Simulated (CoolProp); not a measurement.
The fluid at 350.05 K and 2.76 MPa is throttled through a valve to 0.779 MPa with no heat exchange. The same conditions are run with several fluids, on thermodynamics alone (safety and materials aside).

The numbers come from the reference Helmholtz-energy equation of state of each fluid (1,2-dichloroethane: Thol 2015; n-decane: Lemmon 2006; n-dodecane: Lemmon 2004; n-undecane: Aleksandrov 2011; decamethylcyclopentasiloxane (D5): Thol 2019) in CoolProp.

**Question.** Rank 1,2-dichloroethane, n-decane, n-dodecane, n-undecane, decamethylcyclopentasiloxane (D5) by final density (kg/m³), highest first.

**Answer.** 1,2-dichloroethane (1170), decamethylcyclopentasiloxane (D5) (899), n-dodecane (707), n-undecane (697), n-decane (686)
